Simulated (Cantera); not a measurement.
A Cantera script and what it prints.

```python
import numpy as np
import cantera as ct

gas_names = """
    H2 H2O NO2 N2O
""".split()
cond_names = """
    NbO(s) NbO(L) Nb(cr) Nb(L)
""".split()


# ... load() reads the species with a 1 bar reference pressure and builds the phases ...
species = {s.name: s for s in load("nasa_gas.yaml", gas_names) + load("nasa_condensed.yaml", cond_names)}
# Each term lists the table entries of one substance; the one whose range holds T is used.
reactions = {
    'NbO + H2(g) = Nb + H2O(g)':
        [(-1, ['NbO(s)', 'NbO(L)']), (-1, ['H2']), (1, ['Nb(cr)', 'Nb(L)']), (1, ['H2O'])],
    '2 NO2(g) + 3 Nb = N2O(g) + 3 NbO':
        [(-2, ['NO2']), (-3, ['Nb(cr)', 'Nb(L)']), (1, ['N2O']), (3, ['NbO(s)', 'NbO(L)'])],
}


def pick(names, T):
    return next(species[n] for n in names if species[n].thermo.min_temp <= T <= species[n].thermo.max_temp)


results = []
for label, terms in reactions.items():
    print(label)
    print("     T/K   dH/kJ  dS/(J/K)   dG/kJ   log10 K")
    for T in [1623, 1673, 1723, 1773, 1823, 1873, 1923, 1973, 2023]:
        used = [(nu, pick(names, T)) for nu, names in terms]
        dH = sum(nu * s.thermo.h(T) for nu, s in used) / 1e6
        dS = sum(nu * s.thermo.s(T) for nu, s in used) / 1e3
        dG = dH - T * dS / 1e3
        logK = -dG * 1e6 / (ct.gas_constant * T * np.log(10))
        results.append((label, T, dH, dS, dG, logK, [s.name for _, s in used]))
        print(f"{T:8g} {dH:8.1f} {dS:8.1f} {dG:8.1f} {logK:8.2f}")
```

It prints:

```
NbO + H2(g) = Nb + H2O(g)
     T/K   dH/kJ  dS/(J/K)   dG/kJ   log10 K
    1623    161.3     26.8    117.8    -3.79
    1673    160.8     26.5    116.4    -3.63
    1723    160.3     26.2    115.1    -3.49
    1773    159.7     25.9    113.8    -3.35
    1823    159.2     25.6    112.5    -3.22
    1873    158.7     25.4    111.2    -3.10
    1923    158.2     25.1    110.0    -2.99
    1973    157.7     24.8    108.7    -2.88
    2023    157.2     24.6    107.5    -2.78
2 NO2(g) + 3 Nb = N2O(g) + 3 NbO
     T/K   dH/kJ  dS/(J/K)   dG/kJ   log10 K
    1623  -1218.8   -199.1   -895.6    28.82
    1673  -1217.5   -198.3   -885.7    27.65
    1723  -1216.2   -197.6   -875.8    26.55
    1773  -1214.9   -196.8   -865.9    25.51
    1823  -1213.6   -196.1   -856.1    24.53
    1873  -1212.3   -195.4   -846.3    23.60
    1923  -1211.0   -194.7   -836.5    22.72
    1973  -1209.6   -194.0   -826.8    21.89
    2023  -1208.3   -193.4   -817.1    21.10
```

Standard-state values (1 bar) from the NASA 1993 polynomials, evaluated with Cantera. NbO: taken at fixed stoichiometry. Condensed species are held in their standard states even where they would react or evaporate.
